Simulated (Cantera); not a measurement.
Input (Python, Cantera) and output of one run.

```python
import numpy as np
import cantera as ct

gas_names = """
    F FO FO2 F2 F2O N NF NF2 NF3 NO NO2 NO3 N2 N2O O O2 O3 Sr SrF SrF2 SrO
""".split()
cond_names = """
    Sr(a) Sr(b) Sr(L) SrF2(s) SrF2(L) SrO(s) SrO(L)
""".split()


# ... load() reads the species with a 1 bar reference pressure and builds the phases ...
atoms = {
    'SrF2': {'Sr': 1, 'F': 2},
    'O2': {'O': 2},
    'N2': {'N': 2},
}
top_T = {}  # K; cautious upper limits of use, not melting points


# ... equilibrate(T, P, feed) seeds the gas with the atoms and calls Mixture.equilibrate('TP', solver="vcs", rtol=1e-11, max_steps=5000) ...
results = []
feed = {'SrF2': 1, 'O2': 9.8, 'N2': 0.59}  # mol
T = 1175  # K
P = 810  # Pa
mix = equilibrate(T, P, feed)
results.append((T, P, feed, dict(zip(mix.species_names, mix.species_moles))))
x = sorted(zip(gas.X, gas.species_names), reverse=True)
print(f"T = {T:g} K  P = {P:g} Pa  gas = {mix.phase_moles(0):.4g} mol")
print("   x: " + "  ".join(f"{s} {v:.3e}" for v, s in x if v > 0.001))
print("   condensed (mol): " + ("  ".join(f"{mix.phase(i).name} {mix.phase_moles(i):.4g}"
      for i in range(1, mix.n_phases) if mix.phase_moles(i) > 1e-12) or "none"))
```

Result:

```
T = 1175 K  P = 810 Pa  gas = 10.39 mol
   x: O2 9.432e-01  N2 5.674e-02
   condensed (mol): SrF2(s) 1  SrO(s) 6.364e-11
```

Cantera equilibrium calculation (NASA polynomials, part measured and part estimated; ideal gas, pure solids and liquids).
